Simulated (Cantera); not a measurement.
Input: 1 mol Si3N4, a varied amount of H2O, 0.64 mol H2, equilibrated at 4.70 Pa.

Cantera equilibrium calculation (NASA polynomials, part measured and part estimated; ideal gas, pure solids and liquids). Candidate condensed phases: H2O, Si, SiO2, Si2N2O, Si3N4; 35 gas species. Mutual solubility and eutectic melting of coexisting phases are not modelled. The tables hold silica as quartz up to 1696 K and as liquid above; real silica turns to tridymite and cristobalite and melts near 1996 K. Equilibrium is a limit: real reactors are often held back by kinetics, nucleation or transport.

What condenses at these points (T in K, n(H2O) in mol): (1450, 3.9); (1300, 15); (1550, 2.5); (1250, 3.9); (1500, 2.5); (1450, 12); (1600, 15)?


| T (K) | n(H2O) in mol | condensed phases | Si condensed (%) |
|---|---|---|---|
| 1450 | 3.9 | SiO2 | 30.0 |
| 1300 | 15 | SiO2 | 100.0 |
| 1550 | 2.5 | Si | 16.5 |
| 1250 | 3.9 | SiO2 + Si2N2O | 99.9 |
| 1500 | 2.5 | Si2N2O | 33.3 |
| 1450 | 12 | SiO2 | 100.0 |
| 1600 | 15 | SiO2 | 99.8 |
